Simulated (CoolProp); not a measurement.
A single-stage vapour-compression cycle with the fluid: evaporating at 290.15 K (dew point), condensing at 326.15 K (bubble point), superheat 5 K, subcooling 2 K, compressor efficiency 0.7, no pressure losses. The same conditions are run with several fluids, on thermodynamics alone (safety and materials aside).

Model: reference Helmholtz-energy equation of state of each fluid (chlorine: Thol 2021; trans-2-butene: Lemmon 2005; isopentane: Lemmon 2006; R410A: Lemmon 2003; R143a: Lemmon and Jacobsen 2000; diethyl ether: Thol 2014), in CoolProp. Blends and air are pseudo-pure fits.

| fluid | cooling COP | pressure ratio | discharge temperature (K) | refrigerating effect (kJ/kg) | volumetric capacity (kJ/m³) |
|---|---|---|---|---|---|
| chlorine | 4.84 | 2.49 | 394.5 | 222 | ___ |
| trans-2-butene | 4.94 | 2.89 | 340.2 | 317 | 1390 |
| isopentane | 4.92 | 3.27 | 331.6 | 281 | 584 |
| R410A | 4.07 | 2.48 | ___ | 144 | 7170 |
| R143a | 4.04 | 2.42 | 342.3 | ___ | 5100 |
| diethyl ether | 4.97 | ___ | ___ | 301 | 487 |

Task: Complete the blanks.

Result: 
- chlorine, volumetric capacity (kJ/m³): 4370
- R410A, discharge temperature (K): 353.5
- R143a, refrigerating effect (kJ/kg): 116
- diethyl ether, pressure ratio: 3.60
- diethyl ether, discharge temperature (K): 334.3
